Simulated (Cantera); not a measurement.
## Premixed flame

A freely propagating, adiabatic, planar premixed flame of C₂H₄ : O₂ : N₂ = 0.79 : 2.31 : 8.68 (molar parts), equivalence ratio 1.0, unburnt at 700 K and 100.0 Torr; mixture-averaged transport, grid criteria slope 0.08 and curve 0.16, no radiation.

Model: GRI-Mech 3.0 (53 species, 325 reactions), integrated in Cantera. GRI-Mech 3.0 was tuned for natural gas; its chemistry of ethylene as a main component is partial and can be far from experiment. Burning velocities carry a grid error of a few per cent, more on coarse grids.

```json
[
 {"z (mm)": "-4.86", "T (K)": "700", "u (m/s)": "4.11", "x C₂H₄": "0.0671", "x O₂": "0.196", "x H": "<1e-8", "x C₂H": "<1e-8", "x NO₂": "<1e-8", "x CH₄": "<1e-8"},
 {"z (mm)": "-3.24", "T (K)": "700", "u (m/s)": "4.11", "x C₂H₄": "0.0670", "x O₂": "0.196", "x H": "<1e-8", "x C₂H": "<1e-8", "x NO₂": "<1e-8", "x CH₄": "1.15e-7"},
 {"z (mm)": "-2.43", "T (K)": "701", "u (m/s)": "4.12", "x C₂H₄": "0.0669", "x O₂": "0.196", "x H": "1.29e-7", "x C₂H": "<1e-8", "x NO₂": "<1e-8", "x CH₄": "8.65e-7"},
 {"z (mm)": "-1.62", "T (K)": "708", "u (m/s)": "4.18", "x C₂H₄": "0.0665", "x O₂": "0.194", "x H": "5.50e-6", "x C₂H": "<1e-8", "x NO₂": "<1e-8", "x CH₄": "1.40e-5"},
 {"z (mm)": "-0.811", "T (K)": "919", "u (m/s)": "5.51", "x C₂H₄": "0.0570", "x O₂": "0.175", "x H": "0.000480", "x C₂H": "<1e-8", "x NO₂": "<1e-8", "x CH₄": "0.000348"},
 {"z (mm)": "-0.405", "T (K)": "1296", "u (m/s)": "7.94", "x C₂H₄": "0.0354", "x O₂": "0.138", "x H": "0.00238", "x C₂H": "3.04e-7", "x NO₂": "<1e-8", "x CH₄": "0.000633"},
 {"z (mm)": "0", "T (K)": "1697", "u (m/s)": "10.6", "x C₂H₄": "0.0105", "x O₂": "0.0930", "x H": "0.00621", "x C₂H": "7.63e-6", "x NO₂": "<1e-8", "x CH₄": "0.000453"},
 {"z (mm)": "0.405", "T (K)": "1930", "u (m/s)": "12.2", "x C₂H₄": "0.00113", "x O₂": "0.0614", "x H": "0.0109", "x C₂H": "1.05e-5", "x NO₂": "<1e-8", "x CH₄": "0.000126"},
 {"z (mm)": "0.811", "T (K)": "1996", "u (m/s)": "12.7", "x C₂H₄": "4.96e-5", "x O₂": "0.0458", "x H": "0.0147", "x C₂H": "1.56e-6", "x NO₂": "<1e-8", "x CH₄": "1.62e-5"},
 {"z (mm)": "1.62", "T (K)": "2019", "u (m/s)": "12.8", "x C₂H₄": "4.54e-8", "x O₂": "0.0355", "x H": "0.0192", "x C₂H": "<1e-8", "x NO₂": "<1e-8", "x CH₄": "1.18e-7"},
 {"z (mm)": "3.24", "T (K)": "2038", "u (m/s)": "12.8", "x C₂H₄": "<1e-8", "x O₂": "0.0309", "x H": "0.0220", "x C₂H": "<1e-8", "x NO₂": "<1e-8", "x CH₄": "<1e-8"},
 {"z (mm)": "6.48", "T (K)": "2056", "u (m/s)": "12.9", "x C₂H₄": "<1e-8", "x O₂": "0.0292", "x H": "0.0224", "x C₂H": "<1e-8", "x NO₂": "<1e-8", "x CH₄": "<1e-8"},
 {"z (mm)": "13.0", "T (K)": "2081", "u (m/s)": "13.0", "x C₂H₄": "<1e-8", "x O₂": "0.0285", "x H": "0.0210", "x C₂H": "<1e-8", "x NO₂": "<1e-8", "x CH₄": "<1e-8"}
]
```
x: mole fraction of selected species; z is measured from the peak of heat release.

```yaml
laminar_burning_velocity: 411 cm/s
thermal_thickness: 1.62 mm
peak x(H): 0.0226
peak x(C₂H): 1.28e-5
peak x(CH₄): 0.000640
grid_points: 176
```
